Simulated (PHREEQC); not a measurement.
Part of a PHREEQC output (ion-association model, phreeqc.dat) (species under 1e-09 mol/kgw left out):

```
Initial solution 1.

-----------------------------Solution composition------------------------------

	Elements           Molality       Moles

	Cl                5.400e-02   5.400e-02
	S(6)              1.100e-02   1.100e-02
	Zn                1.100e-02   1.100e-02

----------------------------Description of solution----------------------------

                                       pH  =   1.394      Charge balance
                                       pe  =   4.000
    Specific Conductance (µS/cm,  10°C)  = 13098
                        Density (g/cm³)  =   1.00242
                               Volume (L)  =   1.00132
                        Activity of water  =   0.998
                 Ionic strength (mol/kgw)  =   8.071e-02
                       Mass of water (kg)  =   1.000e+00
                 Total alkalinity (eq/kg)  =  -5.400e-02
                       Temperature (°C)  =  10.00
                  Electrical balance (eq)  =   2.321e-14
 Percent error, 100*(Cat-|An|)/(Cat+|An|)  =   0.00
                               Iterations  =   8
                                  Total H  = 1.110664e+02
                                  Total O  = 5.555022e+01

----------------------------Distribution of species----------------------------

                                               Log       Log       Log    mole V
   Species          Molality    Activity  Molality  Activity     Gamma  cm³/mol

   H+              4.824e-02   4.039e-02    -1.317    -1.394    -0.077      0.00
   H2O             5.551e+01   9.979e-01     1.744    -0.001     0.000     18.02
Cl            5.400e-02
   Cl-             5.370e-02   4.222e-02    -1.270    -1.374    -0.104     17.58
   ZnCl+           2.776e-04   2.189e-04    -3.557    -3.660    -0.103    -32.72
   ZnCl2           8.916e-06   9.083e-06    -5.050    -5.042     0.008    139.27
   ZnCl3-          4.963e-07   3.914e-07    -6.304    -6.407    -0.103     14.64
   ZnCl4-2         1.780e-08   7.307e-09    -7.750    -8.136    -0.387    143.44
S(6)          1.100e-02
   HSO4-           5.759e-03   4.594e-03    -2.240    -2.338    -0.098     39.10
   SO4-2           3.898e-03   1.589e-03    -2.409    -2.799    -0.390     12.57
   ZnSO4           1.251e-03   1.275e-03    -2.903    -2.895     0.008     24.76
   Zn(SO4)2-2      4.588e-05   1.859e-05    -4.338    -4.731    -0.392    -27.45
Zn            1.100e-02
   Zn+2            9.416e-03   3.866e-03    -2.026    -2.413    -0.387    -23.67
   ZnSO4           1.251e-03   1.275e-03    -2.903    -2.895     0.008     24.76
   ZnCl+           2.776e-04   2.189e-04    -3.557    -3.660    -0.103    -32.72
   Zn(SO4)2-2      4.588e-05   1.859e-05    -4.338    -4.731    -0.392    -27.45
   ZnCl2           8.916e-06   9.083e-06    -5.050    -5.042     0.008    139.27
   ZnCl3-          4.963e-07   3.914e-07    -6.304    -6.407    -0.103     14.64
   ZnCl4-2         1.780e-08   7.307e-09    -7.750    -8.136    -0.387    143.44

------------------------------Saturation indices-------------------------------

  Phase               SI** log IAP   log K(283 K,   1 atm)

  H2(g)           -10.81    -13.87   -3.05  H2
  H2O(g)           -1.91     -0.00    1.91  H2O
  O2(g)           -66.98    -69.74   -2.77  O2
  Zn(OH)2(e)      -11.13      0.37   11.50  Zn(OH)2

**For a gas, SI = log10(fugacity). Fugacity = pressure * phi / 1 atm.
  For ideal gases, phi = 1.
```

Problem. What share of the S does its main species hold, and what mean charge does dissolved S carry?

Solution. HSO4- holds 52 % of the S; over all its species the charge per S is -1.24.

This is a speciation only: nothing precipitates in the calculation. Complexes and solids missing from the database can't appear. Constants without temperature data keep their 25 °C values here. Rows of some solids may be left out of the saturation table. The pe isn't typed and stays at its default of 4, so the indices of metals, sulfur and redox gases mean little. Solids whose constants lack an enthalpy keep their 25 °C log K in the table.
